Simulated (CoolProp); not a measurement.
A single-stage vapour-compression cycle with the fluid: evaporating at 288.15 K (dew point), condensing at 346.15 K (bubble point), superheat 0 K, subcooling 5 K, compressor efficiency 0.6, no pressure losses. The same conditions are run with several fluids, on thermodynamics alone (safety and materials aside).

Computed with CoolProp (reference Helmholtz-energy equation of state of each fluid (propane: Lemmon 2009; neopentane: Lemmon 2006; fluoroethane (R161): Wu 2012; CF3OCH3 (HFE-143m): Akasaka 2012; ammonia: Gao 2020; R1234ze(Z): Akasaka 2019)).

```tsv
fluid	cooling COP	pressure ratio	discharge temperature (K)	refrigerating effect (kJ/kg)	volumetric capacity (kJ/m³)
propane	1.96	3.75	366.4	197	3120
neopentane	2.17	5.12	346.1	183	715
fluoroethane (R161)	?	4.09	385.5	228	3680
CF3OCH3 (HFE-143m)	2.03	?	361.5	104	2110
ammonia	2.36	4.87	469.1	942	5390
R1234ze(Z)	2.35	5.85	367.4	142	?
```

Q: Fill in the missing entries.

A: 
- fluoroethane (R161), cooling COP: 2.15
- CF3OCH3 (HFE-143m), pressure ratio: 4.51
- R1234ze(Z), volumetric capacity (kJ/m³): 886

The compression ends wet for: neopentane.
